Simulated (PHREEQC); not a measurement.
PHREEQC input (ion-association model, wateq4f.dat):

```
SOLUTION 1
  temp 45
  units mmol/kgw
  pH 7 charge
  F 10.3
  N(-3) 2.5
  Si 0.035
  Cl 18
END
```

Output:

```
Initial solution 1.

-----------------------------Solution composition------------------------------

	Elements           Molality       Moles

	Cl                1.800e-02   1.800e-02
	F                 1.030e-02   1.030e-02
	N(-3)             2.500e-03   2.500e-03
	Si                3.500e-05   3.500e-05

----------------------------Description of solution----------------------------

                                       pH  =   1.849      Charge balance
                                       pe  =   4.000
                        Activity of water  =   0.999
                 Ionic strength (mol/kgw)  =   1.847e-02
                       Mass of water (kg)  =   1.000e+00
                 Total alkalinity (eq/kg)  =  -2.580e-02
                       Temperature (°C)  =  45.00
                  Electrical balance (eq)  =  -5.773e-18
 Percent error, 100*(Cat-|An|)/(Cat+|An|)  =  -0.00
                               Iterations  =  18
                                  Total H  = 1.110481e+02
                                  Total O  = 5.550622e+01

----------------------------Distribution of species----------------------------

                                               Log       Log       Log    mole V
   Species          Molality    Activity  Molality  Activity     Gamma  cm³/mol

   H+              1.594e-02   1.417e-02    -1.798    -1.849    -0.051      0.00
   OH-             3.197e-12   2.771e-12   -11.495   -11.557    -0.062     (0)
   H2O             5.551e+01   9.992e-01     1.744    -0.000     0.000     18.19
Cl            1.800e-02
   Cl-             1.800e-02   1.561e-02    -1.745    -1.807    -0.062     (0)
F             1.030e-02
   HF              9.494e-03   9.534e-03    -2.023    -2.021     0.002     (0)
   F-              3.562e-04   3.087e-04    -3.448    -3.510    -0.062     (0)
   H2F2            1.116e-04   1.121e-04    -3.952    -3.950     0.002     (0)
   SiF6-2          3.297e-05   1.920e-05    -4.482    -4.717    -0.235     (0)
   HF2-            1.453e-05   1.259e-05    -4.838    -4.900    -0.062     (0)
H(0)          2.347e-15
   H2              1.174e-15   1.179e-15   -14.930   -14.929     0.002     (0)
N(-3)         2.500e-03
   NH4+            2.500e-03   2.175e-03    -2.602    -2.662    -0.060     (0)
   NH3             3.277e-10   3.277e-10    -9.484    -9.484     0.000     (0)
O(0)          0.000e+00
   O2              0.000e+00   0.000e+00   -56.477   -56.475     0.002     (0)
Si            3.500e-05
   SiF6-2          3.297e-05   1.920e-05    -4.482    -4.717    -0.235     (0)
   H4SiO4          2.027e-06   2.036e-06    -5.693    -5.691     0.002     (0)
   H3SiO4-         4.504e-14   3.915e-14   -13.346   -13.407    -0.061     (0)
   H2SiO4-2        1.018e-24   5.978e-25   -23.992   -24.223    -0.231     (0)

------------------------------Saturation indices-------------------------------

  Phase               SI** log IAP   log K(318 K,   1 atm)

  Chalcedony       -2.36     -5.69   -3.33  SiO2
  Cristobalite     -2.36     -5.69   -3.33  SiO2
  H2(g)           -11.70    -14.93   -3.23  H2
  H2O(g)           -1.03     -0.00    1.03  H2O
  NH3(g)          -10.88     -9.48    1.39  NH3
  O2(g)           -53.47    -56.47   -3.01  O2
  Quartz           -1.99     -5.69   -3.70  SiO2
  Silicagel        -2.88     -5.69   -2.81  SiO2
  SiO2(a)          -3.13     -5.69   -2.56  SiO2

**For a gas, SI = log10(fugacity). Fugacity = pressure * phi / 1 atm.
  For ideal gases, phi = 1.
```

This is a speciation only: nothing precipitates in the calculation. Constants without temperature data keep their 25 °C values here. SiF6-2 is the database's only silicon fluoride. Rows of some solids may be left out of the saturation table. The pe isn't typed and stays at its default of 4, so the indices of metals, sulfur and redox gases mean little. Solids whose constants lack an enthalpy keep their 25 °C log K in the table.
